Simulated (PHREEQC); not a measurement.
Predominance of As at 25 °C: total As 2e-06 mol/kgw, P 0.0031, C(4) 0.0052, in an inert sodium salt; pH is set by adding NaOH or an inert acid, and the ionic strength runs from 0.026 to 0.18 mol/kgw over the map. No CO2 enters from the air. The second axis is pe, inside the stability field of water, with full redox equilibrium; C(-4) is shut off. The run lets Arsenolite, As_native precipitate or redissolve, and no other solid.  Each point names the form that holds most of the As.

All values are PHREEQC results (ion-association model, wateq4f.dat), not measurements.

At pe = -5, how does the predominant form change with pH (grid from 6 to 13, step 1)?

As_native (solid) at pH 6 to 7; H3AsO3 (aq) at pH 8 to 9; HAsO4-2 at pH 10 to 11; AsO4-3 at pH 12 to 13.

At pe = 5, how does the predominant form change with pH (grid from 1 to 13, step 1)?

H3AsO3 (aq) at pH 1 to 3; H2AsO4- at pH 4 to 6; HAsO4-2 at pH 7 to 11; AsO4-3 at pH 12 to 13.

Phases and species missing from the database can't appear, and slow reactions may keep a real system off this map. H3PO4, which wateq4f.dat lacks, is added to it with the constant of phreeqc.dat.
